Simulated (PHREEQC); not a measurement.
Part of a PHREEQC output (ion-association model, wateq4f.dat) (species under 1e-09 mol/kgw left out):

```
Initial solution 1.

-----------------------------Solution composition------------------------------

	Elements           Molality       Moles

	Ca                2.375e-02   2.375e-02
	Cl                9.929e-03   9.929e-03
	K                 6.342e-07   6.342e-07
	Mg                2.830e-04   2.830e-04
	Mn(2)             8.628e-06   8.628e-06
	Na                1.760e-02   1.760e-02  Charge balance
	S(6)              4.122e-02   4.122e-02

----------------------------Description of solution----------------------------

                                       pH  =   2.060
                                       pe  =   9.600
                        Activity of water  =   0.998
                 Ionic strength (mol/kgw)  =   8.807e-02
                       Mass of water (kg)  =   1.000e+00
                 Total alkalinity (eq/kg)  =  -2.669e-02
                       Temperature (°C)  =  60.00
                  Electrical balance (eq)  =   5.551e-17
 Percent error, 100*(Cat-|An|)/(Cat+|An|)  =   0.00
                               Iterations  =   8
                                  Total H  = 1.110391e+02
                                  Total O  = 5.567111e+01

----------------------------Distribution of species----------------------------

                                               Log       Log       Log    mole V
   Species          Molality    Activity  Molality  Activity     Gamma  cm³/mol

   H+              1.061e-02   8.710e-03    -1.974    -2.060    -0.086      0.00
   H2O             5.551e+01   9.984e-01     1.744    -0.001     0.000     18.32
Ca            2.375e-02
   Ca+2            1.437e-02   5.480e-03    -1.843    -2.261    -0.419     (0)
   CaSO4           8.396e-03   8.568e-03    -2.076    -2.067     0.009     (0)
   CaHSO4+         9.909e-04   7.683e-04    -3.004    -3.114    -0.111     (0)
Cl            9.929e-03
   Cl-             9.929e-03   7.550e-03    -2.003    -2.122    -0.119     (0)
   MnCl+           7.670e-08   5.977e-08    -7.115    -7.223    -0.108     (0)
K             6.342e-07
   K+              5.934e-07   4.513e-07    -6.227    -6.346    -0.119     (0)
   KSO4-           4.084e-08   3.203e-08    -7.389    -7.494    -0.105     (0)
Mg            2.830e-04
   MgSO4           1.540e-04   1.572e-04    -3.812    -3.804     0.009     (0)
   Mg+2            1.290e-04   5.116e-05    -3.889    -4.291    -0.402     (0)
Mn(2)         8.628e-06
   Mn+2            4.951e-06   1.943e-06    -5.305    -5.711    -0.406     (0)
   MnSO4           3.600e-06   3.674e-06    -5.444    -5.435     0.009     (0)
   MnCl+           7.670e-08   5.977e-08    -7.115    -7.223    -0.108     (0)
Na            1.760e-02
   Na+             1.699e-02   1.321e-02    -1.770    -1.879    -0.109     (0)
   NaSO4-          6.021e-04   4.723e-04    -3.220    -3.326    -0.105     (0)
S(6)          4.122e-02
   SO4-2           1.598e-02   5.849e-03    -1.796    -2.233    -0.437     (0)
   HSO4-           1.509e-02   1.166e-02    -1.821    -1.933    -0.112     (0)
   CaSO4           8.396e-03   8.568e-03    -2.076    -2.067     0.009     (0)
   CaHSO4+         9.909e-04   7.683e-04    -3.004    -3.114    -0.111     (0)
   NaSO4-          6.021e-04   4.723e-04    -3.220    -3.326    -0.105     (0)
   MgSO4           1.540e-04   1.572e-04    -3.812    -3.804     0.009     (0)
   MnSO4           3.600e-06   3.674e-06    -5.444    -5.435     0.009     (0)
   KSO4-           4.084e-08   3.203e-08    -7.389    -7.494    -0.105     (0)

------------------------------Saturation indices-------------------------------

  Phase               SI** log IAP   log K(333 K,   1 atm)

  Birnessite      -21.87     21.73   43.60  MnO2
  Brucite         -14.93     -0.17   14.75  Mg(OH)2
  Epsomite         -4.61     -6.53   -1.92  MgSO4:7H2O
  Gypsum            0.16     -4.50   -4.65  CaSO4:2H2O
  H2(g)           -23.32    -26.61   -3.29  H2
  H2O(g)           -0.70     -0.00    0.70  H2O
  Halite           -5.65     -4.00    1.65  NaCl
  Hausmannite     -34.74     18.54   53.28  Mn3O4
  Manganite       -15.27     10.07   25.34  MnOOH
  Mirabilite       -6.35     -6.00    0.35  Na2SO4:10H2O
  MnCl2:4H2O      -14.01     -9.96    4.05  MnCl2:4H2O
  MnSO4            -9.42     -7.94    1.48  MnSO4
  Nsutite         -20.84     21.73   42.56  MnO2
  O2(g)           -26.00    -29.06   -3.06  O2
  Portlandite     -18.56      1.86   20.41  Ca(OH)2
  Pyrochroite     -16.79     -1.59   15.20  Mn(OH)2
  Pyrolusite      -14.64     21.73   36.37  MnO2
  Thenardite       -5.77     -5.99   -0.22  Na2SO4

**For a gas, SI = log10(fugacity). Fugacity = pressure * phi / 1 atm.
  For ideal gases, phi = 1.
```

### Question
What share of the Mg does its main species hold, and what mean charge does dissolved Mg carry?

### Answer
MgSO4 holds 54 % of the Mg; over all its species the charge per Mg is 0.91.

This is a speciation only: nothing precipitates in the calculation. Saturation is exceeded, for instance for Gypsum; the values hold only as long as no solid forms. Constants without temperature data keep their 25 °C values here. Rows of some solids may be left out of the saturation table. Solids whose constants lack an enthalpy keep their 25 °C log K in the table.
